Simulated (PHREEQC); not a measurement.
PHREEQC input (ion-association model, phreeqc.dat):

```
SOLUTION 1
  temp 25
  units mmol/kgw
  pH 7 charge
  S(6) 6.8
  Ca 6.8
  F 0.0704
  Na 0.0704
END
```

Output (species under 1e-08 mol/kgw left out):

```
Initial solution 1.

-----------------------------Solution composition------------------------------

	Elements           Molality       Moles

	Ca                6.800e-03   6.800e-03
	F                 7.040e-05   7.040e-05
	Na                7.040e-05   7.040e-05
	S(6)              6.800e-03   6.800e-03

----------------------------Description of solution----------------------------

                                       pH  =   7.053      Charge balance
                                       pe  =   4.000
    Specific Conductance (µS/cm,  25°C)  = 1203
                        Density (g/cm³)  =   0.99797
                               Volume (L)  =   1.00296
                        Activity of water  =   1.000
                 Ionic strength (mol/kgw)  =   2.085e-02
                       Mass of water (kg)  =   1.000e+00
                 Total alkalinity (eq/kg)  =   2.786e-17
                       Temperature (°C)  =  25.00
                  Electrical balance (eq)  =  -1.137e-12
 Percent error, 100*(Cat-|An|)/(Cat+|An|)  =  -0.00
                               Iterations  =   4
                                  Total H  = 1.110124e+02
                                  Total O  = 5.553342e+01

----------------------------Distribution of species----------------------------

                                               Log       Log       Log    mole V
   Species          Molality    Activity  Molality  Activity     Gamma  cm³/mol

   OH-             1.321e-07   1.142e-07    -6.879    -6.942    -0.063     -3.98
   H+              9.978e-08   8.860e-08    -7.001    -7.053    -0.052      0.00
   H2O             5.551e+01   9.998e-01     1.744    -0.000     0.000     18.07
Ca            6.800e-03
   Ca+2            5.195e-03   3.026e-03    -2.284    -2.519    -0.235    -17.81
   CaSO4           1.605e-03   1.613e-03    -2.795    -2.792     0.002      7.50
F             7.040e-05
   F-              7.039e-05   6.086e-05    -4.152    -4.216    -0.063     -1.21
Na            7.040e-05
   Na+             6.936e-05   6.041e-05    -4.159    -4.219    -0.060     -1.32
   NaSO4-          1.038e-06   9.072e-07    -5.984    -6.042    -0.059     14.72
S(6)          6.800e-03
   SO4-2           5.194e-03   2.996e-03    -2.284    -2.523    -0.239     14.94
   CaSO4           1.605e-03   1.613e-03    -2.795    -2.792     0.002      7.50
   NaSO4-          1.038e-06   9.072e-07    -5.984    -6.042    -0.059     14.72
   HSO4-           2.971e-08   2.581e-08    -7.527    -7.588    -0.061     40.38

------------------------------Saturation indices-------------------------------

  Phase               SI** log IAP   log K(298 K,   1 atm)

  Fluorite         -0.35    -10.95  -10.60  CaF2
  Gypsum           -0.46     -5.04   -4.58  CaSO4:2H2O
  H2(g)           -22.15    -25.26   -3.10  H2
  H2O(g)           -1.50     -0.00    1.50  H2O
  O2(g)           -38.98    -41.87   -2.89  O2

**For a gas, SI = log10(fugacity). Fugacity = pressure * phi / 1 atm.
  For ideal gases, phi = 1.
```

Precipitation was switched off in this run. Rows of some solids may be left out of the saturation table. The pe isn't typed and stays at its default of 4, so the indices of metals, sulfur and redox gases mean little.
